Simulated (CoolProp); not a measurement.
The fluid at 403.51 K and 3.98 MPa (stagnation) flows isentropically through a choked orifice. The same conditions are run with several fluids, on thermodynamics alone (safety and materials aside).

The numbers come from the reference Helmholtz-energy equation of state of each fluid (ammonia: Gao 2020; CH2F2 (R32): Tillner-Roth 1997; CHF3 (R23): Penoncello 2003; hydrogen chloride: Thol 2018; propylene: Lemmon 2013) in CoolProp.

```tsv
fluid	throat to inlet pressure ratio	mass flux (kg/(m² s))	throat temperature (K)
ammonia	0.553	6400	352.5
CH2F2 (R32)	0.570	11000	362.0
CHF3 (R23)	?	?	?
hydrogen chloride	0.530	9430	?
propylene	?	9830	375.1
```

Q: What belongs in the gaps?

A: 
- CHF3 (R23), throat to inlet pressure ratio: 0.575
- CHF3 (R23), mass flux (kg/(m² s)): 12200
- CHF3 (R23), throat temperature (K): 369.4
- hydrogen chloride, throat temperature (K): 335.6
- propylene, throat to inlet pressure ratio: 0.604
